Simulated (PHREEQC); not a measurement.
NaOH is added in steps, without added water, to 1 kg of water holding 0.0011 mol/kgw HF, 0.019 mol/kgw NH4F and 3.1e-05 mol/kgw H4SiO4, at 25 °C. Oxygen is held at 0.21 atm. The system is closed to CO2. Solids allowed: Quartz. Others were left out.

Base run: PHREEQC, ion-association model, wateq4f.dat. Each further column changes one thing. The table gives pH.

```json
[
 {"NaOH added (mol)": "0", "base": "4.45", "NH4F left out": "3.24", "temperature from 25 to 70 °C": "4.77", "HF replaced by CsF at the same molality": "6.24", "no solid may form": "4.45"},
 {"NaOH added (mol)": "0.0022", "base": "8.09", "NH4F left out": "[?]", "temperature from 25 to 70 °C": "6.91", "HF replaced by CsF at the same molality": "8.42", "no solid may form": "8.09"},
 {"NaOH added (mol)": "0.0044", "base": "8.63", "NH4F left out": "[?]", "temperature from 25 to 70 °C": "7.44", "HF replaced by CsF at the same molality": "8.78", "no solid may form": "8.63"},
 {"NaOH added (mol)": "0.0066", "base": "8.91", "NH4F left out": "11.70", "temperature from 25 to 70 °C": "7.73", "HF replaced by CsF at the same molality": "9.03", "no solid may form": "8.91"},
 {"NaOH added (mol)": "0.0088", "base": "9.14", "NH4F left out": "11.84", "temperature from 25 to 70 °C": "7.95", "HF replaced by CsF at the same molality": "9.24", "no solid may form": "9.14"},
 {"NaOH added (mol)": "0.011", "base": "9.34", "NH4F left out": "11.95", "temperature from 25 to 70 °C": "8.15", "HF replaced by CsF at the same molality": "9.44", "no solid may form": "9.34"},
 {"NaOH added (mol)": "0.0132", "base": "9.54", "NH4F left out": "12.03", "temperature from 25 to 70 °C": "8.36", "HF replaced by CsF at the same molality": "9.65", "no solid may form": "9.54"},
 {"NaOH added (mol)": "0.0154", "base": "9.78", "NH4F left out": "12.10", "temperature from 25 to 70 °C": "[?]", "HF replaced by CsF at the same molality": "9.92", "no solid may form": "9.78"},
 {"NaOH added (mol)": "0.0176", "base": "10.09", "NH4F left out": "[?]", "temperature from 25 to 70 °C": "8.91", "HF replaced by CsF at the same molality": "10.32", "no solid may form": "10.09"},
 {"NaOH added (mol)": "0.0198", "base": "10.64", "NH4F left out": "12.21", "temperature from 25 to 70 °C": "9.46", "HF replaced by CsF at the same molality": "11.00", "no solid may form": "10.64"},
 {"NaOH added (mol)": "0.022", "base": "11.25", "NH4F left out": "12.25", "temperature from 25 to 70 °C": "10.06", "HF replaced by CsF at the same molality": "11.43", "no solid may form": "11.25"}
]
```

Problem. Complete the blanks.

Solution. 
- 0.0022, NH4F left out: 11.01
- 0.0044, NH4F left out: 11.48
- 0.0154, temperature from 25 to 70 °C: 8.59
- 0.0176, NH4F left out: 12.16

SiF6-2 is the database's only silicon fluoride. Constants without temperature data keep their 25 °C values here.
